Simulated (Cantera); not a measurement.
Source: NASA polynomial tables (part measured, part estimated), evaluated in Cantera. Values are per mole of reaction as written; species without (g) are pure solids or liquids, kept so even where they would boil at 1 bar. TiO: taken at fixed stoichiometry.

Between 873 and 1573 K, where is each reaction favourable under standard conditions?
- TiO(g) + 2 TiO2 = Ti3O5
- Ti3O5 + 2 CO(g) = 2 CO2(g) + 3 TiO
- 3 TiO + 2 CO(g) = Ti3O5 + 2 C


- TiO(g) + 2 TiO2 = Ti3O5: ΔG° is -464 kJ at 873 K and -359 kJ at 1573 K; it stays negative (K > 1). ΔH° is -580 kJ and ΔS° -140 J/K at 1573 K.
- Ti3O5 + 2 CO(g) = 2 CO2(g) + 3 TiO: ΔG° is 277 kJ at 873 K and 294 kJ at 1573 K; it stays positive (K < 1). ΔH° is 270 kJ and ΔS° -15 J/K at 1573 K.
- 3 TiO + 2 CO(g) = Ti3O5 + 2 C: ΔG° is -312 kJ at 873 K and -87 kJ at 1573 K; it stays negative (K > 1). ΔH° is -599 kJ and ΔS° -325 J/K at 1573 K.
